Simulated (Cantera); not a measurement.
A closed system holds: 1 mol CHF3, 0.017 mol HCl, 0.57 mol H2, equilibrated at 0.00630 bar.

These are equilibrium values from Cantera (NASA tables, ideal gas, pure condensed phases), not measurements of a reactor. Candidate condensed phases: C, C6H6, C7H8, C8H18; 118 gas species. Kinetics and transport are ignored. All values below are at 2227 °C.

Base state: HF 0.738, F 0.215, CF2 0.0332, CF 0.00703, Cl 0.00576, H 0.000718, CF3 0.000126, C3 7.89e-5 (mole fractions); condensed: C(graphite).

Q: What changes in the equilibrium state with this change: pressure from 0.00630 bar to 0.00370 bar?

A: 
| species | before | after |
|---|---|---|
| HF | 0.738 | 0.729 |
| F | 0.215 | 0.233 |
| CF2 | 0.0332 | 0.0229 |
| CF4 | 7.77e-5 | 2.16e-5 |
| CF3 | 0.000126 | 5.51e-5 |
| C | 2.64e-5 | 4.50e-5 |
| C2 | 7.27e-6 | 1.24e-5 |
| C3 | 7.89e-5 | 0.000134 |
| C(graphite), mol | 0.881 | 0.908 |

Q: What changes in the equilibrium state with this change: H2 from 0.57 to 0.34 mol?

A: 
```csv
species,before,after
HF,0.738,0.602
F,0.215,0.311
CF2,0.0332,0.0694
CF,0.00703,0.0102
CF4,7.77e-5,0.000340
CF3,0.000126,0.000381
H,0.000718,0.000405
HCl,5.84e-5,3.43e-5
Cl,0.00576,0.00600
"C(graphite), mol",0.881,0.773
```
